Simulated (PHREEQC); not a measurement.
Part of a PHREEQC output (ion-association model, phreeqc.dat) (species under 1e-09 mol/kgw left out):

```
Initial solution 1.

-----------------------------Solution composition------------------------------

	Elements           Molality       Moles

	Cl                3.900e-05   3.900e-05
	Na                3.900e-05   3.900e-05
	S(6)              6.530e-02   6.530e-02
	Zn                6.400e-02   6.400e-02

----------------------------Description of solution----------------------------

                                       pH  =   2.950      Charge balance
                                       pe  =   4.000
    Specific Conductance (µS/cm,  20°C)  = 5236
                        Density (g/cm³)  =   1.00854
                               Volume (L)  =   1.00190
                        Activity of water  =   0.998
                 Ionic strength (mol/kgw)  =   1.375e-01
                       Mass of water (kg)  =   1.000e+00
                 Total alkalinity (eq/kg)  =  -2.600e-03
                       Temperature (°C)  =  20.00
                  Electrical balance (eq)  =  -1.041e-11
 Percent error, 100*(Cat-|An|)/(Cat+|An|)  =  -0.00
                               Iterations  =  16
                                  Total H  = 1.110150e+02
                                  Total O  = 5.576742e+01

----------------------------Distribution of species----------------------------

                                               Log       Log       Log    mole V
   Species          Molality    Activity  Molality  Activity     Gamma  cm³/mol

   H+              1.380e-03   1.123e-03    -2.860    -2.950    -0.090      0.00
   H2O             5.551e+01   9.984e-01     1.744    -0.001     0.000     18.05
Cl            3.900e-05
   Cl-             3.805e-05   2.835e-05    -4.420    -4.547    -0.128     18.21
   ZnCl+           9.469e-07   7.081e-07    -6.024    -6.150    -0.126    -19.44
Na            3.900e-05
   Na+             3.728e-05   2.867e-05    -4.429    -4.543    -0.114     -1.29
   NaSO4-          1.720e-06   1.325e-06    -5.765    -5.878    -0.113     16.90
S(6)          6.530e-02
   SO4-2           2.825e-02   9.524e-03    -1.549    -2.021    -0.472     15.02
   ZnSO4           2.415e-02   2.493e-02    -1.617    -1.603     0.014     22.58
   Zn(SO4)2-2      5.839e-03   2.007e-03    -2.234    -2.697    -0.464    -15.26
   HSO4-           1.220e-03   9.342e-04    -2.914    -3.030    -0.116     40.20
   NaSO4-          1.720e-06   1.325e-06    -5.765    -5.878    -0.113     16.90
Zn            6.400e-02
   Zn+2            3.401e-02   1.161e-02    -1.468    -1.935    -0.467    -24.28
   ZnSO4           2.415e-02   2.493e-02    -1.617    -1.603     0.014     22.58
   Zn(SO4)2-2      5.839e-03   2.007e-03    -2.234    -2.697    -0.464    -15.26
   ZnCl+           9.469e-07   7.081e-07    -6.024    -6.150    -0.126    -19.44
   ZnOH+           1.005e-08   7.699e-09    -7.998    -8.114    -0.116     (0)

------------------------------Saturation indices-------------------------------

  Phase               SI** log IAP   log K(293 K,   1 atm)

  H2(g)           -13.94    -17.03   -3.09  H2
  H2O(g)           -1.63     -0.00    1.63  H2O
  Halite          -10.66     -9.09    1.57  NaCl
  O2(g)           -57.11    -59.97   -2.85  O2
  Zn(OH)2(e)       -7.54      3.96   11.50  Zn(OH)2

**For a gas, SI = log10(fugacity). Fugacity = pressure * phi / 1 atm.
  For ideal gases, phi = 1.
```

### Question
What share of the S does its main species hold, and what mean charge does dissolved S carry?

### Answer
SO4-2 holds 43 % of the S; over all its species the charge per S is -1.06.

Precipitation was switched off in this run. Rows of some solids may be left out of the saturation table. The pe isn't typed and stays at its default of 4, so the indices of metals, sulfur and redox gases mean little. The printed conductance leaves out ions that have no diffusion coefficient in the database.
